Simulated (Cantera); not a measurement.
A closed system holds: 1 mol Ti(NMe₂)₄, 5.2 mol CH₄, equilibrated at 10000 Pa.

These are equilibrium values from Cantera (NASA tables, ideal gas, pure condensed phases), not measurements of a reactor. Candidate condensed phases: C, C₆H₆, C₇H₈, C₈H₁₈, Ti, TiC, TiN; 93 gas species. The feed counts by its element totals alone. TiC: taken at fixed stoichiometry. Rates play no part.

Problem. At 1477 °C, list the 7 most abundant gas species with their mole fractions, and the condensed phases.

Solution. H₂ 0.916, N₂ 0.0813, HCN 0.00130, H 0.000704, C₂H₂ (acetylene) 0.000105, CH₄ 7.67e-5, HNC 4.41e-5. Condensed: C(graphite) + TiC(s).
